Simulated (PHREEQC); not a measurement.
## Brackish or sea water: an equilibrium model

Synthetic water in mmol/kgw, 20 °C, pH 6.99:

```tsv
constituent	mmol/kgw
Na	212
K	2
Ca	0.669
Mg	40.7
Cl	278
S(6)	10.9
Alkalinity (meq/kgw)	0.00177
Ba	0.02
```

Cl is adjusted to close the charge balance.
Valence states are taken as typed.

All values are PHREEQC results (Pitzer model, pitzer.dat), not measurements.

This is a speciation only: nothing precipitates in the calculation.

Q: Predict the activity of water, density, specific conductance.

A: activity of water 0.991; density 1.011 g/cm³; specific conductance 24000 µS/cm.

Q: In which forms is C present?

A: HCO3- 86 %, CO2 14 % of the C.

Saturation is exceeded, for instance for Barite; the values hold only as long as no solid forms.
